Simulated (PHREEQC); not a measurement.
PHREEQC input (ion-association model, wateq4f.dat):

```
SOLUTION 1
  temp 10
  units mmol/kgw
  pH 7 charge
  N(5) 7.56
  Cu(2) 3.4
END
```

Output (species under 1e-12 mol/kgw left out):

```
Initial solution 1.

-----------------------------Solution composition------------------------------

	Elements           Molality       Moles

	Cu(2)             3.400e-03   3.400e-03
	N(5)              7.560e-03   7.560e-03

----------------------------Description of solution----------------------------

                                       pH  =   3.159      Charge balance
                                       pe  =   4.000
                        Activity of water  =   1.000
                 Ionic strength (mol/kgw)  =   1.096e-02
                       Mass of water (kg)  =   1.000e+00
                 Total alkalinity (eq/kg)  =  -7.600e-04
                       Temperature (°C)  =  10.00
                  Electrical balance (eq)  =   1.531e-16
 Percent error, 100*(Cat-|An|)/(Cat+|An|)  =   0.00
                               Iterations  =  10
                                  Total H  = 1.110132e+02
                                  Total O  = 5.552890e+01

----------------------------Distribution of species----------------------------

                                               Log       Log       Log    mole V
   Species          Molality    Activity  Molality  Activity     Gamma  cm³/mol

   H+              7.600e-04   6.934e-04    -3.119    -3.159    -0.040      0.00
   OH-             4.695e-12   4.218e-12   -11.328   -11.375    -0.047     (0)
   H2O             5.551e+01   9.998e-01     1.744    -0.000     0.000     18.02
Cu(2)         3.400e-03
   Cu+2            3.400e-03   2.283e-03    -2.469    -2.642    -0.173     (0)
   CuOH+           3.658e-08   3.291e-08    -7.437    -7.483    -0.046     (0)
   Cu2(OH)2+2      1.503e-10   9.880e-11    -9.823   -10.005    -0.182     (0)
   Cu(OH)2         9.891e-11   9.916e-11   -10.005   -10.004     0.001     (0)
N(5)          7.560e-03
   NO3-            7.560e-03   6.780e-03    -2.121    -2.169    -0.047     (0)

------------------------------Saturation indices-------------------------------

  Phase               SI** log IAP   log K(283 K,   1 atm)

  Cu(OH)2          -5.56      3.68    9.23  Cu(OH)2
  Cu2(OH)3NO3      -7.89      2.02    9.91  Cu2(OH)3NO3
  H2(g)           -14.32    -17.40   -3.08  H2
  H2O(g)           -1.92     -0.00    1.92  H2O
  O2(g)           -59.91    -62.68   -2.77  O2
  Tenorite         -4.54      3.68    8.21  CuO

**For a gas, SI = log10(fugacity). Fugacity = pressure * phi / 1 atm.
  For ideal gases, phi = 1.
```

No solid was allowed to form. Complexes and solids missing from the database can't appear. Away from 25 °C the constants follow the database's enthalpies or fits; those with neither stay at their 25 °C values. Rows of some solids may be left out of the saturation table. The pe isn't typed and stays at its default of 4, so the indices of metals, sulfur and redox gases mean little. Solids whose constants lack an enthalpy keep their 25 °C log K in the table.
